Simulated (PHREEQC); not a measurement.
PHREEQC input (ion-association model, wateq4f.dat):

```
SOLUTION_MASTER_SPECIES
  Tma  Tma+  0  Tma  74.145  # tetramethylammonium, taken as a free cation
SOLUTION_SPECIES
  Tma+ = Tma+
    -log_k 0
    -gamma 4.0 0
SOLUTION 1
  temp 90
  units mol/kgw
  pH 7 charge
  F 0.073
  Tma 0.061
  S(6) 0.000205
END
```

Output (species under 1e-08 mol/kgw left out):

```
Initial solution 1.

-----------------------------Solution composition------------------------------

	Elements           Molality       Moles

	F                 7.300e-02   7.300e-02
	S(6)              2.050e-04   2.050e-04
	Tma               6.100e-02   6.100e-02

----------------------------Description of solution----------------------------

                                       pH  =   4.392      Charge balance
                                       pe  =   4.000
                        Activity of water  =   0.998
                 Ionic strength (mol/kgw)  =   6.125e-02
                       Mass of water (kg)  =   1.000e+00
                 Total alkalinity (eq/kg)  =  -1.241e-02
                       Temperature (°C)  =  90.00
                  Electrical balance (eq)  =  -6.325e-14
 Percent error, 100*(Cat-|An|)/(Cat+|An|)  =  -0.00
                               Iterations  =   6
                                  Total H  = 1.110248e+02
                                  Total O  = 5.550704e+01

----------------------------Distribution of species----------------------------

                                               Log       Log       Log    mole V
   Species          Molality    Activity  Molality  Activity     Gamma  cm³/mol

   H+              4.905e-05   4.057e-05    -4.309    -4.392    -0.082      0.00
   OH-             1.181e-08   9.129e-09    -7.928    -8.040    -0.112     (0)
   H2O             5.551e+01   9.978e-01     1.744    -0.001     0.000     18.66
F             7.300e-02
   F-              5.822e-02   4.500e-02    -1.235    -1.347    -0.112     (0)
   HF              9.902e-03   1.004e-02    -2.004    -1.998     0.006     (0)
   HF2-            2.418e-03   1.869e-03    -2.617    -2.728    -0.112     (0)
   H2F2            1.927e-05   1.954e-05    -4.715    -4.709     0.006     (0)
S(6)          2.050e-04
   SO4-2           2.028e-04   7.889e-05    -3.693    -4.103    -0.410     (0)
   HSO4-           2.170e-06   1.704e-06    -5.663    -5.769    -0.105     (0)
Tma           6.100e-02
   Tma+            6.100e-02   4.753e-02    -1.215    -1.323    -0.108     (0)

------------------------------Saturation indices-------------------------------

  Phase               SI** log IAP   log K(363 K,   1 atm)

  H2(g)           -16.78    -20.16   -3.38  H2
  H2O(g)           -0.13     -0.00    0.13  H2O
  O2(g)           -31.72    -34.83   -3.11  O2

**For a gas, SI = log10(fugacity). Fugacity = pressure * phi / 1 atm.
  For ideal gases, phi = 1.
```

This is a speciation only: nothing precipitates in the calculation. Complexes and solids missing from the database can't appear. (CH3)4N+ isn't in the database: it is added as a free cation with an ion size of 4 Å. At this temperature some constants are extrapolated from 25 °C, and those without enthalpy data are left unchanged. Rows of some solids may be left out of the saturation table. The pe isn't typed and stays at its default of 4, so the indices of metals, sulfur and redox gases mean little. Solids whose constants lack an enthalpy keep their 25 °C log K in the table.
